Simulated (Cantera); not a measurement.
A closed system holds: 1 mol SrF₂, 13 mol H₂O, 0.7 mol H₂, equilibrated at 133 Pa.

Equilibrium computed with Cantera from the NASA thermochemical tables; the gas is ideal and each condensed phase is pure. Candidate condensed phases: H₂O, Sr, SrF₂, SrO, Sr(OH)₂; 28 gas species. Rates play no part.

At 2073 K, list the 7 most abundant gas species with their mole fractions, and the condensed phases.

H₂O 0.737, HF 0.107, H₂ 0.0792, OH 0.0214, H 0.0203, O₂ 0.0157, SrF₂ 0.00973. Condensed: SrO(s).
